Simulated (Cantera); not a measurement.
A Cantera script and what it prints.

```python
import numpy as np
import cantera as ct

gas_names = """
    C CF CF2 CF3 CF4 C2 C2F2 C2F4 C3 C4 C5 F F2
""".split()
cond_names = """
    C(gr)
""".split()


def load(file, names, dense=False):
    # The tables refer to 1 bar. Condensed volumes are neglected.
    table = {s.name: s for s in ct.Species.list_from_file(file)}
    out = []
    for n in names:
        d = dict(table[n].input_data)
        d["thermo"] = dict(d["thermo"], **{"reference-pressure": 1e5})
        if dense:
            d["equation-of-state"] = {"model": "constant-volume", "density": "1e6 g/cm^3"}
        out.append(ct.Species.from_dict(d))
    return out


gas = ct.Solution(thermo="ideal-gas", species=load("nasa_gas.yaml", gas_names))
cond = {s.name: ct.Solution(thermo="fixed-stoichiometry", species=[s], name=s.name)
        for s in load("nasa_condensed.yaml", cond_names, dense=True)}
atoms = {
    'c-C4F8': {'C': 4, 'F': 8},
}
top_T = {'C(gr)': 4500}  # K; cautious upper limits of use, not melting points


def equilibrate(T, P, feed):
    n = {}
    for name, mol in feed.items():
        for a, k in atoms[name].items():
            n[a] = n.get(a, 0.0) + k * mol
    gas.TPX = T, P, n
    mass = sum(n.values()) * gas.mean_molecular_weight
    gas.equilibrate("TP")
    valid = [c for c in cond.values() if c.min_temp <= T <= top_T.get(c.name, c.max_temp)]
    mix = ct.Mixture([(gas, mass / gas.mean_molecular_weight)] + [(c, 0.0) for c in valid])
    mix.T, mix.P = T, P
    mix.equilibrate("TP", solver="vcs", rtol=1e-11, max_steps=5000)
    return mix


results = []
feed = {'c-C4F8': 1}  # mol
P = 3600  # Pa
for T in [2098, 2248, 2398, 2548, 2698, 2848, 2998, 3148, 3298]:
    mix = equilibrate(T, P, feed)
    results.append((T, P, feed, dict(zip(mix.species_names, mix.species_moles))))

top = {s: max(r[3][s] / sum(r[3][g] for g in gas_names) for r in results) for s in gas_names}
cols = sorted((s for s in top if top[s] > 1e-06), key=lambda s: -top[s])[:8]
seen = [c for c in cond_names if any(r[3].get(c, 0) > 1e-12 for r in results)]
print("log10 of partial pressures in bar; condensed amounts in mol")
print(f"{'T/K':>10s}" + "".join(f"{s[:9]:>10s}" for s in cols + seen))
for T, P, feed, n in results:
    ng = sum(n[g] for g in gas_names)
    print(f"{T:10.4g}" + "".join(f"{np.log10(max(n[s] / ng * P / 1e5, 1e-99)):10.3f}" for s in cols)
          + "".join(f"{n.get(c, 0):10.4g}" for c in seen))
```

It prints:

```
log10 of partial pressures in bar; condensed amounts in mol
       T/K       CF4         F       CF2        CF        C3       CF3         C        C2     C(gr)
      2098    -1.519    -2.940    -2.377    -5.074    -9.559    -3.403    -9.643   -10.625     1.884
      2248    -1.666    -2.450    -1.995    -4.313    -8.204    -3.141    -8.453    -9.259     1.687
      2398    -2.014    -2.076    -1.773    -3.704    -7.023    -3.077    -7.414    -8.067     1.359
      2548    -2.658    -1.830    -1.747    -3.253    -5.986    -3.274    -6.498    -7.017     1.245
      2698    -3.518    -1.683    -1.869    -2.925    -5.067    -3.666    -5.684    -6.086     1.599
      2848    -4.472    -1.598    -2.072    -2.679    -4.249    -4.156    -4.957    -5.255     2.052
      2998    -5.477    -1.557    -2.329    -2.496    -3.515    -4.707    -4.303    -4.508     2.222
      3148    -6.537    -1.559    -2.638    -2.369    -2.854    -5.320    -3.713    -3.835     1.482
      3298    -7.652    -1.576    -3.038    -2.356    -2.513    -6.011    -3.262    -3.395         0
```

Equilibrium computed with Cantera from the NASA thermochemical tables; the gas is ideal and each condensed phase is pure. The feed counts by its element totals alone. The tables' values for C2F4 are old estimates; treat these amounts as uncertain. Gases not in the tables: C2F6 and larger saturated fluorocarbons.
